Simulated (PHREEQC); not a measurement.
Solution (85 °C): 0.28 mol/kgw Pb(NO3)2 and 0.15 mol/kgw Fe(NO3)3. Closed to the air; pH follows from the charge balance.

All values are PHREEQC results (ion-association model, phreeqc.dat), not measurements.

Task: Give the saturation index SI = log(IAP/K) of Hematite (Fe2O3), Goethite (FeOOH), Pb(OH)2 (Pb(OH)2), before anything precipitates. Which could form?

Result: Hematite +10.46; Goethite +4.11; Pb(OH)2 -5.47. Supersaturated: Hematite, Goethite. (pH 1.26.)

Caution: at this ionic strength the ion-association model is outside its range; a Pitzer model would be the better tool where its parameters exist. Constants without temperature data keep their 25 °C values here.

A positive SI says that a solid can form, not how fast.
